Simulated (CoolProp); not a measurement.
The fluid at 298.15 K and 3.33 MPa flows at 14 m/s in a round tube of 6 mm bore and 45 µm roughness, fully developed (64/Re and Nu = 3.66 if laminar; Colebrook and Gnielinski if turbulent). The same conditions are run with several fluids, on thermodynamics alone (safety and materials aside).

Model: reference Helmholtz-energy equation of state of each fluid (n-nonane: Lemmon 2006; benzene: Thol 2012; ammonia: Gao 2020; R1234yf: Lemmon 2022; R124: de Vries 1995), in CoolProp.

Question: Rank n-nonane, benzene, ammonia, R1234yf, R124 by Reynolds number, highest first.

Answer: R1234yf (599000), R124 (437000), ammonia (380000), benzene (119000), n-nonane (88900)

```csv
fluid,Darcy friction factor,pressure drop (Pa/m),heat-transfer coefficient (W/(m² K)),mass flow (kg/h)
n-nonane,0.0353,413000,21500,1020
benzene,0.0351,502000,27200,1250
ammonia,0.0347,343000,150000,862
R1234yf,0.0346,627000,45900,1580
R124,0.0346,775000,40200,1950
```

Transport values come from each fluid's own correlations; those of R1234yf, R124 are estimates that may be off by 10 % or more.
